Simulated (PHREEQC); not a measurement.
Dissolve 0.012 mol Na2SO4, 0.00022 mol SrCl2 and 0.15 mol NaCl per kg of water at 65 °C. Closed to the air; pH follows from the charge balance.

Computed with PHREEQC (ion-association model, wateq4f.dat).

Q: Give the saturation index SI = log(IAP/K) of Mirabilite (Na2SO4:10H2O), Halite (NaCl), Celestite (SrSO4), before anything precipitates. Which could form?

A: Mirabilite -4.95; Halite -3.54; Celestite -0.02. All of them are undersaturated.

Constants without temperature data keep their 25 °C values here.
